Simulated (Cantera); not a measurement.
**Reactions in the system Cl-H-Ti**

Standard-state values (1 bar) from the NASA 1993 polynomials, evaluated with Cantera. Values are per mole of reaction as written; species without (g) are pure solids or liquids, kept so even where they would boil at 1 bar.

2 HCl(g) + TiCl2 = H2(g) + TiCl4

```csv
T (K),ΔH° (kJ),ΔS° (J/K),ΔG° (kJ),log10 K
350,-101.7,-70.8,-77.0,11.49
400,-99.5,-64.9,-73.6,9.61
450,-97.4,-59.8,-70.5,8.18
500,-95.3,-55.4,-67.6,7.06
550,-93.2,-51.5,-64.9,6.16
```
